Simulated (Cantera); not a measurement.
Input (Python, Cantera) and output of one run.

```python
import numpy as np
import cantera as ct

gas_names = """
    NH3 N2 H2O2
""".split()
cond_names = """
    NbO(s) NbO(L) Nb(cr) Nb(L)
""".split()


def load(file, names, dense=False):
    # The tables refer to 1 bar. Condensed volumes are neglected.
    table = {s.name: s for s in ct.Species.list_from_file(file)}
    out = []
    for n in names:
        d = dict(table[n].input_data)
        d["thermo"] = dict(d["thermo"], **{"reference-pressure": 1e5})
        if dense:
            d["equation-of-state"] = {"model": "constant-volume", "density": "1e6 g/cm^3"}
        out.append(ct.Species.from_dict(d))
    return out


species = {s.name: s for s in load("nasa_gas.yaml", gas_names) + load("nasa_condensed.yaml", cond_names)}
# Each term lists the table entries of one substance; the one whose range holds T is used.
reactions = {
    '2 NH3(g) + 6 NbO = N2(g) + 3 H2O2(g) + 6 Nb':
        [(-2, ['NH3']), (-6, ['NbO(s)', 'NbO(L)']), (1, ['N2']), (3, ['H2O2']), (6, ['Nb(cr)', 'Nb(L)'])],
}


def pick(names, T):
    return next(species[n] for n in names if species[n].thermo.min_temp <= T <= species[n].thermo.max_temp)


results = []
for label, terms in reactions.items():
    print(label)
    print("     T/K   dH/kJ  dS/(J/K)   dG/kJ   log10 K")
    for T in [300, 925, 975, 1025, 1075, 1125, 1175, 1225, 1275, 1325]:
        used = [(nu, pick(names, T)) for nu, names in terms]
        dH = sum(nu * s.thermo.h(T) for nu, s in used) / 1e6
        dS = sum(nu * s.thermo.s(T) for nu, s in used) / 1e3
        dG = dH - T * dS / 1e3
        logK = -dG * 1e6 / (ct.gas_constant * T * np.log(10))
        results.append((label, T, dH, dS, dG, logK, [s.name for _, s in used]))
        print(f"{T:8g} {dH:8.1f} {dS:8.1f} {dG:8.1f} {logK:8.2f}")
```

It prints:

```
2 NH3(g) + 6 NbO = N2(g) + 3 H2O2(g) + 6 Nb
     T/K   dH/kJ  dS/(J/K)   dG/kJ   log10 K
     300   2200.9    452.1   2065.3  -359.59
     925   2185.3    425.7   1791.5  -101.17
     975   2183.7    424.0   1770.3   -94.84
    1025   2182.0    422.3   1749.1   -89.14
    1075   2180.3    420.7   1728.1   -83.97
    1125   2178.5    419.0   1707.1   -79.26
    1175   2176.6    417.4   1686.2   -74.96
    1225   2174.6    415.8   1665.3   -71.01
    1275   2172.6    414.2   1644.6   -67.37
    1325   2170.6    412.6   1623.9   -64.02
```

Standard-state values (1 bar) from the NASA 1993 polynomials, evaluated with Cantera. NbO: taken at fixed stoichiometry. Condensed species are held in their standard states even where they would react or evaporate.
